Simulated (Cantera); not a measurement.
**Reactions in the system Cl-O-Ti**

Standard-state values (1 bar) from the NASA 1993 polynomials, evaluated with Cantera. Values are per mole of reaction as written; species without (g) are pure solids or liquids, kept so even where they would boil at 1 bar. TiO: taken at fixed stoichiometry.

4 TiCl₃(g) + TiO₂ = 2 TiO + 3 TiCl₄(g)

```
T (K)  ΔH° (kJ)  ΔS° (J/K)  ΔG° (kJ)  log10 K
-----  --------  ---------  --------  -------
450      -270.4     -176.9    -190.8    22.15
500      -269.8     -175.7    -182.0    19.01
550      -269.3     -174.6    -173.2    16.45
600      -268.7     -173.6    -164.5    14.32
650      -268.1     -172.7    -155.9    12.53
700      -267.5     -171.7    -147.3    10.99
750      -266.7     -170.7    -138.7     9.66
800      -266.0     -169.7    -130.2     8.50
850      -265.1     -168.7    -121.7     7.48
```

2 TiCl₂ + O₃(g) = Ti₂O₃ + 4 Cl(g)

```tsv
T (K)	ΔH° (kJ)	ΔS° (J/K)	ΔG° (kJ)	log10 K
450	-144.4	329.8	-292.8	33.99
500	-142.0	334.9	-309.5	32.33
550	-141.0	336.9	-326.3	30.99
600	-139.9	338.7	-343.2	29.87
650	-138.9	340.3	-360.1	28.94
700	-138.0	341.7	-377.2	28.15
750	-137.1	342.9	-394.3	27.46
800	-136.3	343.9	-411.5	26.87
850	-135.6	344.8	-428.7	26.34
```

Ti₂O₃ + 3 TiCl₂ = 3 TiO(g) + 2 TiCl₃(g)

```csv
T (K),ΔH° (kJ),ΔS° (J/K),ΔG° (kJ),log10 K
450,2140.4,964.3,1706.5,-198.08
500,2134.7,952.1,1658.6,-173.27
550,2130.1,943.4,1611.2,-153.02
600,2125.4,935.2,1564.3,-136.18
650,2120.5,927.4,1517.7,-121.96
700,2115.5,919.9,1471.5,-109.81
750,2110.3,912.7,1425.7,-99.29
800,2104.9,905.8,1380.3,-90.12
850,2099.4,899.2,1335.1,-82.05
```

2 Ti₄O₇ + 6 TiCl₃ = 5 TiO + 9 TiOCl₂(g)

| T (K) | ΔH° (kJ) | ΔS° (J/K) | ΔG° (kJ) | log10 K |
|---|---|---|---|---|
| 450 | 3491.4 | 1759.9 | 2699.5 | -313.34 |
| 500 | 3482.7 | 1741.4 | 2612.0 | -272.86 |
| 550 | 3473.6 | 1724.2 | 2525.3 | -239.83 |
| 600 | 3464.4 | 1708.2 | 2439.5 | -212.38 |
| 650 | 3455.0 | 1693.1 | 2354.5 | -189.21 |
| 700 | 3445.5 | 1679.0 | 2270.2 | -169.40 |
| 750 | 3435.9 | 1665.8 | 2186.6 | -152.28 |
| 800 | 3426.2 | 1653.2 | 2103.6 | -137.35 |
| 850 | 3416.4 | 1641.4 | 2021.2 | -124.21 |
